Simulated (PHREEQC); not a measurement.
Part of a PHREEQC output (ion-association model, phreeqc.dat) (species under 1e-09 mol/kgw left out):

```
Initial solution 1.

-----------------------------Solution composition------------------------------

	Elements           Molality       Moles

	Cl                7.100e-01   7.100e-01
	Na                4.400e-03   4.400e-03
	S(6)              3.122e-01   3.122e-01
	Zn                3.550e-01   3.550e-01

----------------------------Description of solution----------------------------

                                       pH  =   0.527      Charge balance
                                       pe  =   4.000
    Specific Conductance (µS/cm,  25°C)  = 130931
                        Density (g/cm³)  =   1.05779
                               Volume (L)  =   1.02014
                        Activity of water  =   0.973
                 Ionic strength (mol/kgw)  =   1.204e+00
                       Mass of water (kg)  =   1.000e+00
                 Total alkalinity (eq/kg)  =  -6.200e-01
                       Temperature (°C)  =  25.00
                  Electrical balance (eq)  =  -1.761e-11
 Percent error, 100*(Cat-|An|)/(Cat+|An|)  =  -0.00
                               Iterations  =  10
                                  Total H  = 1.116324e+02
                                  Total O  = 5.675502e+01

----------------------------Distribution of species----------------------------

                                               Log       Log       Log    mole V
   Species          Molality    Activity  Molality  Activity     Gamma  cm³/mol

   H+              4.029e-01   2.974e-01    -0.395    -0.527    -0.132      0.00
   H2O             5.551e+01   9.727e-01     1.744    -0.012     0.000     18.07
Cl            7.100e-01
   Cl-             5.856e-01   3.513e-01    -0.232    -0.454    -0.222     19.03
   ZnCl+           5.804e-02   3.424e-02    -1.236    -1.465    -0.229    -17.77
   ZnCl2           9.547e-03   1.260e-02    -2.020    -1.900     0.120    102.03
   ZnCl3-          8.415e-03   4.964e-03    -2.075    -2.304    -0.229      8.64
   ZnCl4-2         5.500e-03   8.741e-04    -2.260    -3.058    -0.799    153.08
   ZnOHCl          1.044e-09   1.378e-09    -8.981    -8.861     0.120     (0)
Na            4.400e-03
   Na+             4.248e-03   3.165e-03    -2.372    -2.500    -0.128     -0.20
   NaSO4-          1.525e-04   9.845e-05    -3.817    -4.007    -0.190     23.96
S(6)          3.122e-01
   HSO4-           2.171e-01   1.795e-01    -0.663    -0.746    -0.083     41.18
   SO4-2           4.363e-02   6.207e-03    -1.360    -2.207    -0.847     18.53
   ZnSO4           3.994e-02   5.269e-02    -1.399    -1.278     0.120     21.71
   Zn(SO4)2-2      5.692e-03   2.658e-03    -2.245    -2.575    -0.331     -0.16
   NaSO4-          1.525e-04   9.845e-05    -3.817    -4.007    -0.190     23.96
Zn            3.550e-01
   Zn+2            2.279e-01   3.621e-02    -0.642    -1.441    -0.799    -23.89
   ZnCl+           5.804e-02   3.424e-02    -1.236    -1.465    -0.229    -17.77
   ZnSO4           3.994e-02   5.269e-02    -1.399    -1.278     0.120     21.71
   ZnCl2           9.547e-03   1.260e-02    -2.020    -1.900     0.120    102.03
   ZnCl3-          8.415e-03   4.964e-03    -2.075    -2.304    -0.229      8.64
   Zn(SO4)2-2      5.692e-03   2.658e-03    -2.245    -2.575    -0.331     -0.16
   ZnCl4-2         5.500e-03   8.741e-04    -2.260    -3.058    -0.799    153.08
   ZnOHCl          1.044e-09   1.378e-09    -8.981    -8.861     0.120     (0)

------------------------------Saturation indices-------------------------------

  Phase               SI** log IAP   log K(298 K,   1 atm)

  H2(g)            -9.10    -12.20   -3.10  H2
  H2O(g)           -1.51     -0.01    1.50  H2O
  Halite           -4.52     -2.95    1.57  NaCl
  O2(g)           -65.11    -68.00   -2.89  O2
  Zn(OH)2(e)      -11.91     -0.41   11.50  Zn(OH)2

**For a gas, SI = log10(fugacity). Fugacity = pressure * phi / 1 atm.
  For ideal gases, phi = 1.
```

Question: What share of the Na does its main species hold, and what mean charge does dissolved Na carry?

Answer: Na+ holds 97 % of the Na; over all its species the charge per Na is 0.93.

Precipitation was switched off in this run. The ionic strength is past about 0.7 mol/kgw, beyond the range of this activity model, so the values are rough. Rows of some solids may be left out of the saturation table. The pe isn't typed and stays at its default of 4, so the indices of metals, sulfur and redox gases mean little. The printed conductance leaves out ions that have no diffusion coefficient in the database.
